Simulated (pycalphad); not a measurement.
CALPHAD calculation (pycalphad, COST 507 light-alloy database (1999)), 1 atm. The database dates from 1999; later assessments differ in places, in temperatures and in the compounds included. Kinetics are ignored, which matters at the lower temperatures.

How does the equilibrium phase assembly of Si-25.17V (at.%) change on cooling from 2600 K to 500 K?


```json
[
 {"T (K)": "1923.4", "phases above": "liquid", "phases below": "liquid + SI2V"},
 {"T (K)": "1675.1", "phases above": "liquid + SI2V", "phases below": "diamond (Si) + SI2V"}
]
```
Changes were sought between steps of 75 K, so a narrower field can be missed.

Database names, with the compositions (at.%) that they take in these runs: SI2V: Si 67 V 33.
